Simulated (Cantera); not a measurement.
Charge: 1 mol SiCl4, 0.17 mol NO, 3.2 mol N2O.

Equilibrium computed with Cantera from the NASA thermochemical tables; the gas is ideal and each condensed phase is pure. Candidate condensed phases: Si, SiO2, Si2N2O, Si3N4; 23 gas species. The tables' values for SiCl3 are old estimates. The tables hold silica as quartz up to 1696 K and as liquid above; real silica turns to tridymite and cristobalite and melts near 1996 K. Equilibrium is a limit: real reactors are often held back by kinetics, nucleation or transport.

Question: What condenses at these points (T in K, P in Pa): (1723, 210); (2123, 5); (1823, 710); (1973, 710); (1673, 17)?

Answer: 
```tsv
T (K)	P in Pa	condensed phases	Si condensed (%)
1723	210	SiO2	100.0
2123	5	gas only	0.0
1823	710	SiO2	100.0
1973	710	SiO2	99.9
1673	17	SiO2	100.0
```
